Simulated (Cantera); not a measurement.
An adiabatic, constant-pressure homogeneous reactor starts with 8.53 % CH4, 1.54 % C2H6, 2.56 % C3H8, 16.0 % O2, 60.2 % N2, 11.1 % H2O, equivalence ratio 2.2, at 1175 K and 38000 Pa.

Detailed kinetics in Cantera: GRI-Mech 3.0 (53 species, 325 reactions). GRI-Mech 3.0 was tuned for natural gas; its chemistry of propane as a main component is partial and can be far from experiment.

x: mole fraction; the columns are a selection and need not sum to one.

| t (s) | T (K) | x CH4 | x C2H6 | x C3H8 | x CH2O | x H2O2 |
|---|---|---|---|---|---|---|
| 1.00e-6 | 1175 | 0.0853 | 0.0154 | 0.0256 | 9.25e-12 | <1e-12 |
| 2.64e-6 | 1175 | 0.0853 | 0.0154 | 0.0256 | 6.79e-11 | 9.77e-12 |
| 6.96e-6 | 1175 | 0.0853 | 0.0154 | 0.0256 | 5.13e-10 | 1.51e-10 |
| 1.84e-5 | 1175 | 0.0853 | 0.0154 | 0.0256 | 4.28e-9 | ? |
| 4.84e-5 | 1175 | 0.0853 | 0.0154 | 0.0256 | 4.38e-8 | ? |
| 0.000128 | 1175 | 0.0853 | 0.0154 | 0.0256 | 5.61e-7 | ? |
| 0.000337 | 1175 | 0.0853 | 0.0153 | 0.0256 | 8.04e-6 | ? |
| 0.000890 | 1175 | 0.0853 | 0.0153 | 0.0254 | 8.32e-5 | ? |
| 0.00235 | 1175 | 0.0852 | 0.0151 | 0.0249 | 0.000384 | ? |
| 0.00619 | 1179 | 0.0846 | 0.0145 | 0.0230 | 0.00135 | ? |
| 0.0163 | 2097 | 0.00193 | 2.28e-7 | 2.37e-11 | 7.54e-6 | 2.28e-10 |
| 0.0431 | 2076 | 8.98e-6 | 4.71e-12 | <1e-12 | 2.64e-8 | 1.56e-10 |
| 0.114 | 2075 | 1.89e-11 | <1e-12 | <1e-12 | 3.66e-9 | 1.87e-10 |
| 0.300 | 2075 | 1.80e-11 | <1e-12 | <1e-12 | 3.66e-9 | 1.87e-10 |

What belongs in the gaps?


- 1.84e-5, x H2O2: 2.04e-9
- 4.84e-5, x H2O2: 2.15e-8
- 0.000128, x H2O2: 1.81e-7
- 0.000337, x H2O2: 1.26e-6
- 0.000890, x H2O2: 4.86e-6
- 0.00235, x H2O2: 8.01e-6
- 0.00619, x H2O2: 1.52e-5
